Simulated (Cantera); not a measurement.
What does this Cantera script print?

```python
import numpy as np
import cantera as ct

gas_names = """
    F FO FO2 F2 F2O FS2F,fluorodisu O O2 O3 S SF SF2 SF3 SF4 SF5 SF6 SO SOF2 SO2 SO2F2 SO3 S2
    S2F2,thiothiony S2O S8
""".split()
cond_names = """
    S(cr1) S(cr2) S(L)
""".split()


# ... load() reads the species with a 1 bar reference pressure and builds the phases ...
atoms = {
    'SF6': {'S': 1, 'F': 6},
    'SO2': {'S': 1, 'O': 2},
}
top_T = {}  # K; cautious upper limits of use, not melting points


# ... equilibrate(T, P, feed) seeds the gas with the atoms and calls Mixture.equilibrate('TP', solver="vcs", rtol=1e-11, max_steps=5000) ...
results = []
feed = {'SF6': 1, 'SO2': 0.021}  # mol
P = 23000  # Pa
for T in [2823, 2873, 2923, 2973, 3023, 3073, 3123, 3173, 3223, 3273, 3323]:
    mix = equilibrate(T, P, feed)
    results.append((T, P, feed, dict(zip(mix.species_names, mix.species_moles))))

top = {s: max(r[3][s] / sum(r[3][g] for g in gas_names) for r in results) for s in gas_names}
cols = sorted((s for s in top if top[s] > 0.0001), key=lambda s: -top[s])[:8]
seen = [c for c in cond_names if any(r[3].get(c, 0) > 1e-12 for r in results)]
print("log10 of partial pressures in bar; condensed amounts in mol")
print(f"{'T/K':>10s}" + "".join(f"{s[:9]:>10s}" for s in cols + seen))
for T, P, feed, n in results:
    ng = sum(n[g] for g in gas_names)
    print(f"{T:10.4g}" + "".join(f"{np.log10(max(n[s] / ng * P / 1e5, 1e-99)):10.3f}" for s in cols)
          + "".join(f"{n.get(c, 0):10.4g}" for c in seen))
```

It prints:

```
log10 of partial pressures in bar; condensed amounts in mol
       T/K         F         S        SF        S2       SF2        SO         O S2F2,thio
      2823    -0.699    -1.940    -2.081    -2.209    -2.574    -2.865    -4.339    -4.340
      2873    -0.699    -1.876    -2.131    -2.222    -2.751    -2.870    -4.236    -4.575
      2923    -0.699    -1.820    -2.186    -2.246    -2.930    -2.876    -4.131    -4.814
      2973    -0.699    -1.771    -2.245    -2.280    -3.108    -2.884    -4.027    -5.056
      3023    -0.700    -1.729    -2.307    -2.321    -3.285    -2.893    -3.924    -5.299
      3073    -0.700    -1.691    -2.371    -2.370    -3.461    -2.905    -3.823    -5.543
      3123    -0.701    -1.659    -2.436    -2.425    -3.635    -2.920    -3.724    -5.787
      3173    -0.702    -1.631    -2.504    -2.484    -3.808    -2.938    -3.629    -6.030
      3223    -0.703    -1.607    -2.572    -2.549    -3.978    -2.961    -3.538    -6.272
      3273    -0.703    -1.587    -2.641    -2.617    -4.146    -2.987    -3.453    -6.513
      3323    -0.704    -1.570    -2.711    -2.688    -4.312    -3.019    -3.373    -6.751
```

Equilibrium computed with Cantera from the NASA thermochemical tables; the gas is ideal and each condensed phase is pure. The tables' values for S2F2 (SSF2), SF3, SOF2, FS2F (FSSF) are old estimates; treat these amounts as uncertain.
